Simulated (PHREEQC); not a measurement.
PHREEQC input (ion-association model, wateq4f.dat):

```
SOLUTION 1
  temp 20
  units mmol/kgw
  pH 7 charge
  B 9.7
END
```

Output:

```
Initial solution 1.

-----------------------------Solution composition------------------------------

	Elements           Molality       Moles

	B                 9.700e-03   9.700e-03

----------------------------Description of solution----------------------------

                                       pH  =   5.647      Charge balance
                                       pe  =   4.000
                        Activity of water  =   1.000
                 Ionic strength (mol/kgw)  =   2.261e-06
                       Mass of water (kg)  =   1.000e+00
                 Total alkalinity (eq/kg)  =  -2.513e-15
                       Temperature (°C)  =  20.00
                  Electrical balance (eq)  =   2.513e-15
 Percent error, 100*(Cat-|An|)/(Cat+|An|)  =   0.00
                               Iterations  =   6
                                  Total H  = 1.110415e+02
                                  Total O  = 5.553532e+01

----------------------------Distribution of species----------------------------

                                               Log       Log       Log    mole V
   Species          Molality    Activity  Molality  Activity     Gamma  cm³/mol

   H+              2.261e-06   2.257e-06    -5.646    -5.647    -0.001      0.00
   OH-             3.013e-09   3.008e-09    -8.521    -8.522    -0.001     (0)
   H2O             5.551e+01   9.998e-01     1.744    -0.000     0.000     18.05
B             9.700e-03
   H3BO3           9.698e-03   9.698e-03    -2.013    -2.013     0.000     (0)
   H2BO3-          2.258e-06   2.254e-06    -5.646    -5.647    -0.001     (0)
H(0)          7.585e-23
   H2              3.793e-23   3.793e-23   -22.421   -22.421     0.000     (0)
O(0)          0.000e+00
   O2              0.000e+00   0.000e+00   -49.179   -49.179     0.000     (0)

------------------------------Saturation indices-------------------------------

  Phase               SI** log IAP   log K(293 K,   1 atm)

  H2(g)           -19.29    -22.42   -3.13  H2
  H2O(g)           -1.64     -0.00    1.64  H2O
  O2(g)           -46.32    -49.18   -2.85  O2

**For a gas, SI = log10(fugacity). Fugacity = pressure * phi / 1 atm.
  For ideal gases, phi = 1.
```

No solid was allowed to form. Rows of some solids may be left out of the saturation table. The pe isn't typed and stays at its default of 4, so the indices of metals, sulfur and redox gases mean little.
